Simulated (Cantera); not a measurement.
## Formation from one mole of Cl₂

Standard-state values (1 bar) from the NASA 1993 polynomials, evaluated with Cantera. Values are per mole of reaction as written; species without (g) are pure solids or liquids, kept so even where they would boil at 1 bar.

2 K + Cl₂(g) = 2 KCl

| T (K) | ΔH° (kJ) | ΔS° (J/K) | ΔG° (kJ) | log10 K | condensed phases |
|---|---|---|---|---|---|
| 300 | -873.4 | -187.3 | -817.2 | 142.28 | K(s), KCl(s) |
| 525 | -876.0 | -196.2 | -773.0 | 76.91 | K(l), KCl(s) |
| 550 | -875.7 | -195.6 | -768.1 | 72.95 | K(l), KCl(s) |
| 575 | -875.3 | -195.0 | -763.2 | 69.33 | K(l), KCl(s) |
| 600 | -874.9 | -194.3 | -758.3 | 66.02 | K(l), KCl(s) |
| 625 | -874.5 | -193.6 | -753.5 | 62.97 | K(l), KCl(s) |
| 650 | -874.1 | -193.0 | -748.7 | 60.16 | K(l), KCl(s) |
| 675 | -873.6 | -192.3 | -743.8 | 57.56 | K(l), KCl(s) |
| 700 | -873.2 | -191.6 | -739.0 | 55.15 | K(l), KCl(s) |
| 725 | -872.7 | -190.9 | -734.3 | 52.90 | K(l), KCl(s) |
| 750 | -872.1 | -190.2 | -729.5 | 50.81 | K(l), KCl(s) |

0.6667 Fe + Cl₂(g) = 0.6667 FeCl₃

```tsv
T (K)	ΔH° (kJ)	ΔS° (J/K)	ΔG° (kJ)	log10 K	condensed phases
300	-266.2	-146.3	-222.3	38.71	Fe(α), FeCl₃(s)
525	-262.1	-136.3	-190.5	18.96	Fe(α), FeCl₃(s)
550	-261.5	-135.1	-187.1	17.77	Fe(α), FeCl₃(s)
575	-260.8	-134.0	-183.8	16.69	Fe(α), FeCl₃(s)
600	-231.3	-82.9	-181.6	15.81	Fe(α), FeCl₃(l)
625	-230.6	-81.6	-179.5	15.00	Fe(α), FeCl₃(l)
650	-229.8	-80.4	-177.5	14.26	Fe(α), FeCl₃(l)
675	-229.0	-79.3	-175.5	13.58	Fe(α), FeCl₃(l)
700	-228.3	-78.2	-173.5	12.95	Fe(α), FeCl₃(l)
725	-227.5	-77.2	-171.6	12.36	Fe(α), FeCl₃(l)
750	-226.8	-76.2	-169.7	11.82	Fe(α), FeCl₃(l)
```

2 K + Cl₂(g) = 2 KCl(g)

| T (K) | ΔH° (kJ) | ΔS° (J/K) | ΔG° (kJ) | log10 K | condensed phases |
|---|---|---|---|---|---|
| 300 | -429.4 | 125.6 | -467.1 | 81.33 | K(s) |
| 525 | -439.4 | 98.6 | -491.1 | 48.86 | K(l) |
| 550 | -439.9 | 97.6 | -493.6 | 46.88 | K(l) |
| 575 | -440.5 | 96.6 | -496.0 | 45.06 | K(l) |
| 600 | -441.0 | 95.6 | -498.4 | 43.39 | K(l) |
| 625 | -441.6 | 94.8 | -500.8 | 41.85 | K(l) |
| 650 | -442.1 | 93.9 | -503.1 | 40.43 | K(l) |
| 675 | -442.6 | 93.1 | -505.5 | 39.12 | K(l) |
| 700 | -443.2 | 92.4 | -507.8 | 37.89 | K(l) |
| 725 | -443.7 | 91.6 | -510.1 | 36.75 | K(l) |
| 750 | -444.2 | 90.9 | -512.4 | 35.69 | K(l) |

2 Cu + Cl₂(g) = 0.6667 Cu₃Cl₃(g)

| T (K) | ΔH° (kJ) | ΔS° (J/K) | ΔG° (kJ) | log10 K |
|---|---|---|---|---|
| 300 | -172.4 | -3.0 | -171.5 | 29.86 |
| 525 | -172.6 | -3.4 | -170.8 | 16.99 |
| 550 | -172.6 | -3.5 | -170.7 | 16.21 |
| 575 | -172.7 | -3.6 | -170.6 | 15.50 |
| 600 | -172.7 | -3.7 | -170.5 | 14.84 |
| 625 | -172.8 | -3.8 | -170.4 | 14.24 |
| 650 | -172.8 | -3.9 | -170.3 | 13.69 |
| 675 | -172.9 | -4.0 | -170.2 | 13.17 |
| 700 | -173.0 | -4.1 | -170.1 | 12.69 |
| 725 | -173.1 | -4.2 | -170.0 | 12.25 |
| 750 | -173.1 | -4.3 | -169.9 | 11.83 |
